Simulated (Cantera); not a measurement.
# Equilibrium for silicon oxide and oxynitride deposition: Si₂H₆ + O₃ + H₂

Input: 1 mol Si₂H₆, a varied amount of O₃, 62 mol H₂, equilibrated at 45.0 Pa.

These are equilibrium values from Cantera (NASA tables, ideal gas, pure condensed phases), not measurements of a reactor. Candidate condensed phases: H₂O, Si, SiO₂; 18 gas species. The feed counts by its element totals alone. Mutual solubility and eutectic melting of coexisting phases are not modelled. The tables hold silica as quartz up to 1696 K and as liquid above; real silica turns to tridymite and cristobalite and melts near 1996 K. Rates play no part.

Stable condensed phases:

```
T in K \ n(O₃) in mol
         0.15  0.2 0.26 0.33 0.43 0.55 0.71 0.92  1.2
   1600     A    A    A    A    A    A    B    B    B
   1550     A    A    A    A    A    A    B    B    B
   1500     A    A    A    A    A    A    B    B    B
   1450     A    A    A    A    A    A    B    B    B
   1400     A    A    A    A    A    A    B    B    B
   1350     A    A    A    A    A    A    B    B    B
   1300     A    A    A    A    C    C    C    C    B
   1250     C    C    C    C    C    C    C    C    C
   1200     C    C    C    C    C    C    C    C    C
   1150     C    C    C    C    C    C    C    C    C
   1100     C    C    C    C    C    C    C    C    C
   1050     C    C    C    C    C    C    C    C    C
   1000     C    C    C    C    C    C    C    C    C
```

A: Si; B: SiO₂; C: Si + SiO₂.
